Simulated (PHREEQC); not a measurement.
30 mol of Barite (BaSO4) is brought to equilibrium with 1 kg of water, with rising amounts of MgBr2, at 25 °C. CO2 from the air is kept out. Only these solids could form: Barite.

All values are PHREEQC results (Pitzer model, pitzer.dat), not measurements.

Question: Predict dissolved Ba (mol/kgw), dissolved S (mol/kgw), Ba+2 (mol/kgw), SO4-2 (mol/kgw) at MgBr2 added (mol) = 0, 0.05, 0.1, 0.183.

Answer: 
| MgBr2 added (mol) | dissolved Ba (mol/kgw) | dissolved S (mol/kgw) | Ba+2 (mol/kgw) | SO4-2 (mol/kgw) |
|---|---|---|---|---|
| 0 | 1.24e-5 | 1.24e-5 | 1.24e-5 | 1.24e-5 |
| 0.05 | 4.69e-5 | 4.69e-5 | 4.69e-5 | 4.69e-5 |
| 0.1 | 6.33e-5 | 6.33e-5 | 6.33e-5 | 6.33e-5 |
| 0.183 | 8.33e-5 | 8.33e-5 | 8.33e-5 | 8.33e-5 |
